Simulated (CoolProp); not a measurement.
The fluid at 135.45 K and 6.42 MPa flows at 0.22 m/s in a round tube of 6 mm bore and 45 µm roughness, fully developed (64/Re and Nu = 3.66 if laminar; Colebrook and Gnielinski if turbulent). The same conditions are run with several fluids, on thermodynamics alone (safety and materials aside).

Computed with CoolProp (reference Helmholtz-energy equation of state of each fluid (C3F8 (R218): Lemmon 2006; isobutane: Bücker 2006; CHF3 (R23): Penoncello 2003)).

```tsv
fluid	Reynolds number	Darcy friction factor	pressure drop (Pa/m)	heat-transfer coefficient (W/(m² K))	mass flow (kg/h)
C3F8 (R218)	337	0.190	1520	52.0	44.4
isobutane	304	0.211	614	94.1	16.2
CHF3 (R23)	1940	0.0331	220	133	37.0
```

Transport values come from each fluid's own correlations; those of C3F8 (R218) are estimates that may be off by 10 % or more.
